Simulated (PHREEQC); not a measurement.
Part of a PHREEQC output (ion-association model, phreeqc.dat) (species under 1e-09 mol/kgw left out):

```
Initial solution 1.

-----------------------------Solution composition------------------------------

	Elements           Molality       Moles

	F                 4.900e-03   4.900e-03
	N(-3)             1.000e-03   1.000e-03
	S(6)              1.300e-02   1.300e-02

----------------------------Description of solution----------------------------

                                       pH  =   1.784      Charge balance
                                       pe  =   4.000
    Specific Conductance (µS/cm,  25°C)  = 7073
                        Density (g/cm³)  =   0.99799
                               Volume (L)  =   1.00340
                        Activity of water  =   0.999
                 Ionic strength (mol/kgw)  =   2.605e-02
                       Mass of water (kg)  =   1.000e+00
                 Total alkalinity (eq/kg)  =  -2.990e-02
                       Temperature (°C)  =  25.00
                  Electrical balance (eq)  =  -8.541e-12
 Percent error, 100*(Cat-|An|)/(Cat+|An|)  =  -0.00
                               Iterations  =   9
                                  Total H  = 1.110463e+02
                                  Total O  = 5.555822e+01

----------------------------Distribution of species----------------------------

                                               Log       Log       Log    mole V
   Species          Molality    Activity  Molality  Activity     Gamma  cm³/mol

   H+              1.868e-02   1.643e-02    -1.729    -1.784    -0.056      0.00
   H2O             5.551e+01   9.994e-01     1.744    -0.000     0.000     18.07
F             4.900e-03
   HF              4.668e-03   4.696e-03    -2.331    -2.328     0.003     12.50
   F-              2.236e-04   1.906e-04    -3.650    -3.720    -0.069     -1.19
   HF2-            4.006e-06   3.434e-06    -5.397    -5.464    -0.067     22.18
N(-3)         1.000e-03
   NH4+            9.573e-04   8.097e-04    -3.019    -3.092    -0.073     18.07
   NH4SO4-         4.274e-05   3.664e-05    -4.369    -4.436    -0.067     37.80
S(6)          1.300e-02
   HSO4-           6.546e-03   5.612e-03    -2.184    -2.251    -0.067     40.40
   SO4-2           6.411e-03   3.513e-03    -2.193    -2.454    -0.261     15.00
   NH4SO4-         4.274e-05   3.664e-05    -4.369    -4.436    -0.067     37.80

------------------------------Saturation indices-------------------------------

  Phase               SI** log IAP   log K(298 K,   1 atm)

  H2(g)           -11.62    -14.72   -3.10  H2
  H2O(g)           -1.50     -0.00    1.50  H2O
  NH3(g)          -12.35    -10.55    1.80  NH3
  O2(g)           -60.05    -62.94   -2.89  O2

**For a gas, SI = log10(fugacity). Fugacity = pressure * phi / 1 atm.
  For ideal gases, phi = 1.
```

Q: What share of the S does its main species hold, and what mean charge does dissolved S carry?

A: HSO4- holds 50 % of the S; over all its species the charge per S is -1.49.

No solid was allowed to form. Rows of some solids may be left out of the saturation table. The pe isn't typed and stays at its default of 4, so the indices of metals, sulfur and redox gases mean little.
